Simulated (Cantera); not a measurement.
An isothermal, constant-pressure homogeneous reactor starts with 0.282 % C2H6, 2.43 % O2, 97.3 % N2, equivalence ratio 0.41, at 1248 K and 101000 Pa.

Cantera simulation using GRI-Mech 3.0 (53 species, 325 reactions); the numbers are that mechanism's predictions, not measurements.

One state of this run: x C2H6 = <1e-12; x O2 = 0.0156; x NO = 2.13e-7; x O = 0.000226; x C2H = <1e-12; x HCN = 3.16e-9. x: mole fraction; the columns are a selection and need not sum to one.

Task: Which value of t (s) does it belong to?
(A) 14.5
(B) 0.00292
(C) 0.0498
(D) 0.000171

Result: B, 0.00292
